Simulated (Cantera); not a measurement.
Input (Python, Cantera) and output of one run.

```python
import numpy as np
import cantera as ct

gas_names = """
    C CCL CCL2 CCL3 CCL4 CH CHCL CHCL3 CH2 CH2CL2 CH3 CH3CL CH4 C2 C2CL2 C2CL4 C2CL6 C2H C2HCL
    C2H2,acetylene C2H2,vinylidene C2H3,vinyl C2H4 C2H5 C2H6 C3 C3H3,propargyl C3H4,allene C3H4,propyne
    C3H4,cyclo- C3H5,allyl C3H6,propylene C3H6,cyclo- C3H7,n-propyl C3H7,i-propyl C3H8 C4 C4H2
    C4H4,1,3-cyclo- C4H6,butadiene C4H6,2-butyne C4H6,cyclo- C4H8,1-butene C4H8,cis2-buten
    C4H8,tr2-butene C4H8,isobutene C4H8,cyclo- C4H9,n-butyl C4H9,i-butyl C4H9,s-butyl C4H9,t-butyl
    C4H10,isobutane C4H10,n-butane C5 C5H6,1,3cyclo- C5H8,cyclo- C5H10,1-pentene C5H10,cyclo-
    C5H11,pentyl C5H11,t-pentyl C5H12,n-pentane C5H12,i-pentane CH3C(CH3)2CH3 C6H2 C6H5,phenyl C6H6
    C6H10,cyclo- C6H12,1-hexene C6H12,cyclo- C6H13,n-hexyl C7H7,benzyl C7H8 C7H14,1-heptene
    C7H15,n-heptyl C7H16,n-heptane C8H8,styrene C8H10,ethylbenz C8H16,1-octene C8H17,n-octyl
    C8H18,isooctane C8H18,n-octane C9H19,n-nonyl C10H8,naphthale C10H21,n-decyl C12H9,o-bipheny
    C12H10,bipheny CL CL2 H HCL H2 Si SiC SiC2 SiC4H12 SiCL SiCL2 SiCL3 SiCL4 SiH SiHCL3 SiH2 SiH2CL2
    SiH3 SiH3CL SiH4 Si2 Si2C Si3
""".split()
cond_names = """
    C(gr) C6H6(L) C7H8(L) C8H18(L),n-octa Si(cr) Si(L) SiC(b)
""".split()


def load(file, names, dense=False):
    # The tables refer to 1 bar. Condensed volumes are neglected.
    table = {s.name: s for s in ct.Species.list_from_file(file)}
    out = []
    for n in names:
        d = dict(table[n].input_data)
        d["thermo"] = dict(d["thermo"], **{"reference-pressure": 1e5})
        if dense:
            d["equation-of-state"] = {"model": "constant-volume", "density": "1e6 g/cm^3"}
        out.append(ct.Species.from_dict(d))
    return out


gas = ct.Solution(thermo="ideal-gas", species=load("nasa_gas.yaml", gas_names))
cond = {s.name: ct.Solution(thermo="fixed-stoichiometry", species=[s], name=s.name)
        for s in load("nasa_condensed.yaml", cond_names, dense=True)}
atoms = {
    'SiH2Cl2': {'Si': 1, 'H': 2, 'CL': 2},
    'C2H2': {'C': 2, 'H': 2},
    'H2': {'H': 2},
}
top_T = {'C(gr)': 4500, 'SiC(b)': 3050}  # K; cautious upper limits of use, not melting points


def equilibrate(T, P, feed):
    n = {}
    for name, mol in feed.items():
        for a, k in atoms[name].items():
            n[a] = n.get(a, 0.0) + k * mol
    gas.TPX = T, P, n
    mass = sum(n.values()) * gas.mean_molecular_weight
    gas.equilibrate("TP")
    valid = [c for c in cond.values() if c.min_temp <= T <= top_T.get(c.name, c.max_temp)]
    mix = ct.Mixture([(gas, mass / gas.mean_molecular_weight)] + [(c, 0.0) for c in valid])
    mix.T, mix.P = T, P
    mix.equilibrate("TP", solver="vcs", rtol=1e-11, max_steps=5000)
    return mix


results = []
feed = {'SiH2Cl2': 1, 'C2H2': 0.008, 'H2': 9}  # mol
P = 220  # Pa
for T in [1125, 1175, 1225, 1275, 1325, 1375, 1425, 1475, 1525, 1575]:
    mix = equilibrate(T, P, feed)
    results.append((T, P, feed, dict(zip(mix.species_names, mix.species_moles))))

top = {s: max(r[3][s] / sum(r[3][g] for g in gas_names) for r in results) for s in gas_names}
cols = sorted((s for s in top if top[s] > 0.0001), key=lambda s: -top[s])[:9]
seen = [c for c in cond_names if any(r[3].get(c, 0) > 1e-12 for r in results)]
print("log10 of partial pressures in bar; condensed amounts in mol")
print(f"{'T/K':>10s}" + "".join(f"{s[:9]:>10s}" for s in cols + seen))
for T, P, feed, n in results:
    ng = sum(n[g] for g in gas_names)
    print(f"{T:10.4g}" + "".join(f"{np.log10(max(n[s] / ng * P / 1e5, 1e-99)):10.3f}" for s in cols)
          + "".join(f"{n.get(c, 0):10.4g}" for c in seen))
```

It prints:

```
log10 of partial pressures in bar; condensed amounts in mol
       T/K        H2       HCL     SiCL2     SiCL4     SiCL3    SiHCL3         H    Si(cr)    SiC(b)
      1125    -2.711    -3.749    -4.461    -4.538    -5.045    -5.260    -8.708    0.5997     0.016
      1175    -2.718    -3.686    -4.296    -4.824    -5.055    -5.484    -8.270    0.5987     0.016
      1225    -2.722    -3.653    -4.197    -5.193    -5.144    -5.767    -7.867    0.5914     0.016
      1275    -2.723    -3.640    -4.144    -5.605    -5.281    -6.082    -7.494    0.5827     0.016
      1325    -2.724    -3.638    -4.114    -6.024    -5.436    -6.401    -7.148    0.5742     0.016
      1375    -2.724    -3.639    -4.095    -6.429    -5.593    -6.709    -6.827    0.5663     0.016
      1425    -2.724    -3.643    -4.081    -6.813    -5.744    -7.001    -6.528    0.5589     0.016
      1475    -2.724    -3.647    -4.071    -7.174    -5.888    -7.275    -6.249     0.552     0.016
      1525    -2.724    -3.651    -4.063    -7.512    -6.024    -7.532    -5.988    0.5455     0.016
      1575    -2.724    -3.655    -4.056    -7.830    -6.152    -7.774    -5.743    0.5394     0.016
```

Cantera equilibrium calculation (NASA polynomials, part measured and part estimated; ideal gas, pure solids and liquids). Mutual solubility and eutectic melting of coexisting phases are not modelled. The tables' values for SiCl3, SiCl are old estimates; treat these amounts as uncertain.
